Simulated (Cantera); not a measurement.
Input (Python, Cantera) and output of one run.

```python
import numpy as np
import cantera as ct

gas_names = [...]  # 151 gases of nasa_gas.yaml made of C, H, N, O, Si
cond_names = """
    C(gr) C6H6(L) C7H8(L) C8H18(L),n-octa H2O(s) H2O(L) Si(cr) Si(L) SiC(b) SiO2(Lqz) SiO2(hqz) SiO2(L)
    Si2N2O(s) Si3N4(a)
""".split()


# ... load() reads the species with a 1 bar reference pressure and builds the phases ...
atoms = {
    'HMDSO': {'Si': 2, 'C': 6, 'H': 18, 'O': 1},
    'NO': {'N': 1, 'O': 1},
    'N2': {'N': 2},
}
top_T = {'C(gr)': 4500, 'SiC(b)': 3050, 'Si2N2O(s)': 2100, 'Si3N4(a)': 2400}  # K; cautious upper limits of use, not melting points


# ... equilibrate(T, P, feed) seeds the gas with the atoms and calls Mixture.equilibrate('TP', solver="vcs", rtol=1e-11, max_steps=5000) ...
results = []
P = 1000  # Pa
for T in [775, 825, 875, 925, 975, 1025, 1075, 1125, 1175, 1225, 1275, 1325, 1375, 1425]:
    for m in [1.9, 2.2, 2.6, 3.1, 3.7, 4.4, 5.2, 6.1, 7.2, 8.5, 10]:
        feed = {'HMDSO': 1, 'NO': m, 'N2': 10}  # mol
        mix = equilibrate(T, P, feed)
        results.append((T, P, feed, dict(zip(mix.species_names, mix.species_moles))))

for T, P, feed, n in results:
    print(f"{T:7g} {feed['NO']:10.4g}  " + (" + ".join(c for c in cond_names if n.get(c, 0) > 1e-12) or "gas only"))
```

It prints:

```
    775        1.9  C(gr) + SiO2(Lqz) + Si2N2O(s)
    775        2.2  C(gr) + SiO2(Lqz) + Si2N2O(s)
    775        2.6  C(gr) + SiO2(Lqz) + Si2N2O(s)
    775        3.1  C(gr) + SiO2(Lqz)
    775        3.7  C(gr) + SiO2(Lqz)
    775        4.4  C(gr) + SiO2(Lqz)
    775        5.2  C(gr) + SiO2(Lqz)
    775        6.1  C(gr) + SiO2(Lqz)
    775        7.2  C(gr) + SiO2(Lqz)
    775        8.5  C(gr) + SiO2(Lqz)
    775         10  C(gr) + SiO2(Lqz)
    825        1.9  C(gr) + SiO2(Lqz) + Si2N2O(s)
    825        2.2  C(gr) + SiO2(Lqz) + Si2N2O(s)
    825        2.6  C(gr) + SiO2(Lqz) + Si2N2O(s)
    825        3.1  C(gr) + SiO2(Lqz)
    825        3.7  C(gr) + SiO2(Lqz)
    825        4.4  C(gr) + SiO2(Lqz)
    825        5.2  C(gr) + SiO2(Lqz)
    825        6.1  C(gr) + SiO2(Lqz)
    825        7.2  C(gr) + SiO2(Lqz)
    825        8.5  C(gr) + SiO2(Lqz)
    825         10  SiO2(Lqz)
    875        1.9  C(gr) + SiO2(hqz) + Si2N2O(s)
    875        2.2  C(gr) + SiO2(hqz) + Si2N2O(s)
    875        2.6  C(gr) + SiO2(hqz) + Si2N2O(s)
    875        3.1  C(gr) + SiO2(hqz)
    875        3.7  C(gr) + SiO2(hqz)
    875        4.4  C(gr) + SiO2(hqz)
    875        5.2  C(gr) + SiO2(hqz)
    875        6.1  C(gr) + SiO2(hqz)
    875        7.2  C(gr) + SiO2(hqz)
    875        8.5  C(gr) + SiO2(hqz)
    875         10  SiO2(hqz)
    925        1.9  C(gr) + SiO2(hqz) + Si2N2O(s)
    925        2.2  C(gr) + SiO2(hqz) + Si2N2O(s)
    925        2.6  C(gr) + SiO2(hqz) + Si2N2O(s)
    925        3.1  C(gr) + SiO2(hqz)
    925        3.7  C(gr) + SiO2(hqz)
    925        4.4  C(gr) + SiO2(hqz)
    925        5.2  C(gr) + SiO2(hqz)
    925        6.1  C(gr) + SiO2(hqz)
    925        7.2  C(gr) + SiO2(hqz)
    925        8.5  C(gr) + SiO2(hqz)
    925         10  SiO2(hqz)
    975        1.9  C(gr) + SiO2(hqz) + Si2N2O(s)
    975        2.2  C(gr) + SiO2(hqz) + Si2N2O(s)
    975        2.6  C(gr) + SiO2(hqz) + Si2N2O(s)
    975        3.1  C(gr) + SiO2(hqz)
    975        3.7  C(gr) + SiO2(hqz)
    975        4.4  C(gr) + SiO2(hqz)
    975        5.2  C(gr) + SiO2(hqz)
    975        6.1  C(gr) + SiO2(hqz)
    975        7.2  C(gr) + SiO2(hqz)
    975        8.5  C(gr) + SiO2(hqz)
    975         10  SiO2(hqz)
   1025        1.9  C(gr) + SiO2(hqz) + Si2N2O(s)
   1025        2.2  C(gr) + SiO2(hqz) + Si2N2O(s)
   1025        2.6  C(gr) + SiO2(hqz) + Si2N2O(s)
   1025        3.1  C(gr) + SiO2(hqz) + Si2N2O(s)
   1025        3.7  C(gr) + SiO2(hqz)
   1025        4.4  C(gr) + SiO2(hqz)
   1025        5.2  C(gr) + SiO2(hqz)
   1025        6.1  C(gr) + SiO2(hqz)
   1025        7.2  C(gr) + SiO2(hqz)
   1025        8.5  C(gr) + SiO2(hqz)
   1025         10  SiO2(hqz)
   1075        1.9  C(gr) + SiO2(hqz) + Si2N2O(s)
   1075        2.2  C(gr) + SiO2(hqz) + Si2N2O(s)
   1075        2.6  C(gr) + SiO2(hqz) + Si2N2O(s)
   1075        3.1  C(gr) + SiO2(hqz) + Si2N2O(s)
   1075        3.7  C(gr) + SiO2(hqz)
   1075        4.4  C(gr) + SiO2(hqz)
   1075        5.2  C(gr) + SiO2(hqz)
   1075        6.1  C(gr) + SiO2(hqz)
   1075        7.2  C(gr) + SiO2(hqz)
   1075        8.5  C(gr) + SiO2(hqz)
   1075         10  SiO2(hqz)
   1125        1.9  C(gr) + SiO2(hqz) + Si2N2O(s)
   1125        2.2  C(gr) + SiO2(hqz) + Si2N2O(s)
   1125        2.6  C(gr) + SiO2(hqz) + Si2N2O(s)
   1125        3.1  C(gr) + SiO2(hqz) + Si2N2O(s)
   1125        3.7  C(gr) + SiO2(hqz) + Si2N2O(s)
   1125        4.4  C(gr) + SiO2(hqz) + Si2N2O(s)
   1125        5.2  C(gr) + SiO2(hqz)
   1125        6.1  C(gr) + SiO2(hqz)
   1125        7.2  C(gr) + SiO2(hqz)
   1125        8.5  C(gr) + SiO2(hqz)
   1125         10  SiO2(hqz)
   1175        1.9  C(gr) + Si2N2O(s)
   1175        2.2  C(gr) + Si2N2O(s)
   1175        2.6  C(gr) + Si2N2O(s)
   1175        3.1  C(gr) + Si2N2O(s)
   1175        3.7  C(gr) + SiO2(hqz) + Si2N2O(s)
   1175        4.4  C(gr) + SiO2(hqz) + Si2N2O(s)
   1175        5.2  C(gr) + SiO2(hqz) + Si2N2O(s)
   1175        6.1  C(gr) + SiO2(hqz) + Si2N2O(s)
   1175        7.2  C(gr) + SiO2(hqz)
   1175        8.5  C(gr) + SiO2(hqz)
   1175         10  SiO2(hqz)
   1225        1.9  C(gr) + Si2N2O(s)
   1225        2.2  C(gr) + Si2N2O(s)
   1225        2.6  C(gr) + Si2N2O(s)
   1225        3.1  C(gr) + Si2N2O(s)
   1225        3.7  C(gr) + Si2N2O(s)
   1225        4.4  C(gr) + Si2N2O(s)
   1225        5.2  C(gr) + Si2N2O(s)
   1225        6.1  SiO2(hqz) + Si2N2O(s)
   1225        7.2  SiO2(hqz) + Si2N2O(s)
   1225        8.5  SiO2(hqz) + Si2N2O(s)
   1225         10  SiO2(hqz)
   1275        1.9  C(gr) + Si2N2O(s)
   1275        2.2  C(gr) + Si2N2O(s)
   1275        2.6  C(gr) + Si2N2O(s)
   1275        3.1  C(gr) + Si2N2O(s)
   1275        3.7  C(gr) + Si2N2O(s)
   1275        4.4  C(gr) + Si2N2O(s)
   1275        5.2  C(gr) + Si2N2O(s)
   1275        6.1  SiO2(hqz) + Si2N2O(s)
   1275        7.2  SiO2(hqz) + Si2N2O(s)
   1275        8.5  SiO2(hqz) + Si2N2O(s)
   1275         10  SiO2(hqz)
   1325        1.9  C(gr) + Si2N2O(s)
   1325        2.2  C(gr) + Si2N2O(s)
   1325        2.6  C(gr) + Si2N2O(s)
   1325        3.1  C(gr) + Si2N2O(s)
   1325        3.7  C(gr) + Si2N2O(s)
   1325        4.4  C(gr) + Si2N2O(s)
   1325        5.2  C(gr) + Si2N2O(s)
   1325        6.1  SiO2(hqz) + Si2N2O(s)
   1325        7.2  SiO2(hqz) + Si2N2O(s)
   1325        8.5  SiO2(hqz) + Si2N2O(s)
   1325         10  SiO2(hqz)
   1375        1.9  C(gr) + Si2N2O(s)
   1375        2.2  C(gr) + Si2N2O(s)
   1375        2.6  C(gr) + Si2N2O(s)
   1375        3.1  C(gr) + Si2N2O(s)
   1375        3.7  C(gr) + Si2N2O(s)
   1375        4.4  C(gr) + Si2N2O(s)
   1375        5.2  C(gr) + Si2N2O(s)
   1375        6.1  SiO2(hqz) + Si2N2O(s)
   1375        7.2  SiO2(hqz) + Si2N2O(s)
   1375        8.5  SiO2(hqz) + Si2N2O(s)
   1375         10  SiO2(hqz)
   1425        1.9  C(gr) + Si2N2O(s)
   1425        2.2  C(gr) + Si2N2O(s)
   1425        2.6  C(gr) + Si2N2O(s)
   1425        3.1  C(gr) + Si2N2O(s)
   1425        3.7  C(gr) + Si2N2O(s)
   1425        4.4  C(gr) + Si2N2O(s)
   1425        5.2  C(gr) + Si2N2O(s)
   1425        6.1  SiO2(hqz) + Si2N2O(s)
   1425        7.2  SiO2(hqz) + Si2N2O(s)
   1425        8.5  SiO2(hqz) + Si2N2O(s)
   1425         10  SiO2(hqz)
```

These are equilibrium values from Cantera (NASA tables, ideal gas, pure condensed phases), not measurements of a reactor. The feed counts by its element totals alone. Mutual solubility and eutectic melting of coexisting phases are not modelled. The tables hold silica as quartz up to 1696 K and as liquid above; real silica turns to tridymite and cristobalite and melts near 1996 K.
